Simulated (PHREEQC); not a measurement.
PHREEQC input (Pitzer model, pitzer.dat):

```
SOLUTION 1
  temp 25
  units mol/kgw
  pH 7 charge
  Cl 4.57
  Na 2.8
  K 0.15
  Mg 0.81
END
```

Output:

```
Initial solution 1.

-----------------------------Solution composition------------------------------

	Elements           Molality       Moles

	Cl                4.570e+00   4.570e+00
	K                 1.500e-01   1.500e-01
	Mg                8.100e-01   8.100e-01
	Na                2.800e+00   2.800e+00

----------------------------Description of solution----------------------------

                                       pH  =   5.436      Charge balance
                                       pe  =   4.000
    Specific Conductance (µS/cm,  25°C)  = 184387
                        Density (g/cm³)  =   1.15425
                               Volume (L)  =   1.08464
                        Activity of water  =   0.824
                 Ionic strength (mol/kgw)  =   5.380e+00
                       Mass of water (kg)  =   1.000e+00
                 Total alkalinity (eq/kg)  =   1.466e-14
                       Temperature (°C)  =  25.00
                  Electrical balance (eq)  =  -3.446e-13
 Percent error, 100*(Cat-|An|)/(Cat+|An|)  =  -0.00
                               Iterations  =   9
                         Gamma iterations  =   4
                      Osmotic coefficient  =   1.28805
                         Density of water  =   0.99704
                                  Total H  = 1.110124e+02
                                  Total O  = 5.550622e+01

----------------------------Distribution of species----------------------------

                                                    MacInnes  MacInnes
                                MacInnes       Log       Log       Log    mole V
   Species          Molality    Activity  Molality  Activity     Gamma  cm³/mol

   H+              8.188e-07   3.665e-06    -6.087    -5.436     0.651      0.00
   OH-             1.272e-08   2.276e-09    -7.895    -8.643    -0.747      3.91
   H2O             5.551e+01   8.242e-01     1.744    -0.084     0.000     18.07
Cl            4.570e+00
   Cl-             4.570e+00   2.741e+00     0.660     0.438    -0.222     20.00
K             1.500e-01
   K+              1.500e-01   1.212e-01    -0.824    -0.916    -0.093     11.85
Mg            8.100e-01
   Mg+2            8.100e-01   2.045e+00    -0.092     0.311     0.402    -18.04
   MgOH+           8.061e-07   7.141e-07    -6.094    -6.146    -0.053     (0)
Na            2.800e+00
   Na+             2.800e+00   4.029e+00     0.447     0.605     0.158      1.11

------------------------------Saturation indices-------------------------------

  Phase               SI** log IAP   log K(298 K,   1 atm)

  Bischofite       -3.91      0.68    4.59  MgCl2:6H2O
  Brucite          -6.09    -16.97  -10.88  Mg(OH)2
  Carnallite       -4.22      0.20    4.42  KMgCl3:6H2O
  H2O(g)           -1.59     -0.08    1.50  H2O
  Halite           -0.54      1.04    1.58  NaCl
  MgCl2_2H2O      -13.54      1.02   14.56  MgCl2:2H2O
  MgCl2_4H2O       -6.13      0.85    6.98  MgCl2:4H2O
  Sylvite          -1.38     -0.48    0.90  KCl

**For a gas, SI = log10(fugacity). Fugacity = pressure * phi / 1 atm.
  For ideal gases, phi = 1.
```

No solid was allowed to form. Species that the database lacks are ignored. Rows of some solids may be left out of the saturation table. The pe isn't typed and stays at its default of 4, so the indices of metals, sulfur and redox gases mean little.
